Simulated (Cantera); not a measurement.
Standard-state values (1 bar) from the NASA 1993 polynomials, evaluated with Cantera. Values are per mole of reaction as written; species without (g) are pure solids or liquids, kept so even where they would boil at 1 bar. ZrN: taken at fixed stoichiometry.

3 OH(g) + ZrN → ZrO2 + NH3(g) + O(g), with ΔH° = -647.1 kJ and ΔS° = -186.0 J/K at 300 K.

How far is the shortcut ΔG° ≈ ΔH°(300 K) − T·ΔS°(300 K) from the full temperature-dependent value at 2098, 2148, 2198, 2248, 2298, 2348, 2398, 2448, 2498 K?


```tsv
T (K)	shortcut (kJ)	full (kJ)	difference (kJ)	difference in log10 K	condensed phases
2098	-256.8	-255.9	-0.9	0.02	ZrN(s), ZrO2(tetragonal)
2148	-247.5	-246.9	-0.6	0.01	ZrN(s), ZrO2(tetragonal)
2198	-238.2	-237.9	-0.3	0.01	ZrN(s), ZrO2(tetragonal)
2248	-228.9	-228.9	0.0	0.00	ZrN(s), ZrO2(tetragonal)
2298	-219.6	-219.8	0.3	-0.01	ZrN(s), ZrO2(tetragonal)
2348	-210.3	-210.8	0.6	-0.01	ZrN(s), ZrO2(tetragonal)
2398	-201.0	-201.8	0.9	-0.02	ZrN(s), ZrO2(tetragonal)
2448	-191.7	-192.8	1.1	-0.02	ZrN(s), ZrO2(tetragonal)
2498	-182.4	-183.8	1.4	-0.03	ZrN(s), ZrO2(tetragonal)
```
The shortcut ignores heat capacities and the phase changes listed.
